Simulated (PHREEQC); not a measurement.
PHREEQC input (ion-association model, phreeqc.dat):

```
SOLUTION 1
  temp 25
  units mol/kgw
  pH 7 charge
  N(5) 0.44
  Cu(2) 0.22
  S(6) 0.00033
  Na 0.00066
END
```

Output (species under 1e-08 mol/kgw left out):

```
Initial solution 1.

-----------------------------Solution composition------------------------------

	Elements           Molality       Moles

	Cu(2)             2.200e-01   2.200e-01
	N(5)              4.400e-01   4.400e-01
	Na                6.600e-04   6.600e-04
	S(6)              3.300e-04   3.300e-04

----------------------------Description of solution----------------------------

                                       pH  =   4.077      Charge balance
                                       pe  =   4.000
    Specific Conductance (µS/cm,  25°C)  = 32689
                        Density (g/cm³)  =   1.03025
                               Volume (L)  =   1.01073
                        Activity of water  =   0.989
                 Ionic strength (mol/kgw)  =   6.601e-01
                       Mass of water (kg)  =   1.000e+00
                 Total alkalinity (eq/kg)  =   6.736e-14
                       Temperature (°C)  =  25.00
                  Electrical balance (eq)  =   5.508e-12
 Percent error, 100*(Cat-|An|)/(Cat+|An|)  =   0.00
                               Iterations  =   8
                                  Total H  = 1.110127e+02
                                  Total O  = 5.682765e+01

----------------------------Distribution of species----------------------------

                                               Log       Log       Log    mole V
   Species          Molality    Activity  Molality  Activity     Gamma  cm³/mol

   H+              1.109e-04   8.376e-05    -3.955    -4.077    -0.122      0.00
   H2O             5.551e+01   9.888e-01     1.744    -0.005     0.000     18.07
Cu(2)         2.200e-01
   Cu+2            2.197e-01   5.065e-02    -0.658    -1.295    -0.637    -25.32
   CuSO4           2.043e-04   2.379e-04    -3.690    -3.624     0.066     13.09
   Cu2(OH)2+2      5.069e-05   1.565e-05    -4.295    -4.806    -0.511     (0)
   CuOH+           9.487e-06   5.980e-06    -5.023    -5.223    -0.200     (0)
   Cu(OH)2         1.267e-07   1.475e-07    -6.897    -6.831     0.066     (0)
N(5)          4.400e-01
   NO3-            4.400e-01   2.590e-01    -0.357    -0.587    -0.230     30.28
Na            6.600e-04
   Na+             6.599e-04   4.734e-04    -3.181    -3.325    -0.144     -0.51
   NaSO4-          8.067e-08   5.457e-08    -7.093    -7.263    -0.170     21.12
S(6)          3.300e-04
   CuSO4           2.043e-04   2.379e-04    -3.690    -3.624     0.066     13.09
   SO4-2           1.254e-04   2.300e-05    -3.902    -4.638    -0.736     17.46
   HSO4-           2.513e-07   1.873e-07    -6.600    -6.728    -0.128     40.96
   NaSO4-          8.067e-08   5.457e-08    -7.093    -7.263    -0.170     21.12

------------------------------Saturation indices-------------------------------

  Phase               SI** log IAP   log K(298 K,   1 atm)

  H2(g)           -16.20    -19.30   -3.10  H2
  H2O(g)           -1.51     -0.00    1.50  H2O
  O2(g)           -50.89    -53.78   -2.89  O2

**For a gas, SI = log10(fugacity). Fugacity = pressure * phi / 1 atm.
  For ideal gases, phi = 1.
```

No solid was allowed to form. Species that the database lacks are ignored. Rows of some solids may be left out of the saturation table. The pe isn't typed and stays at its default of 4, so the indices of metals, sulfur and redox gases mean little.
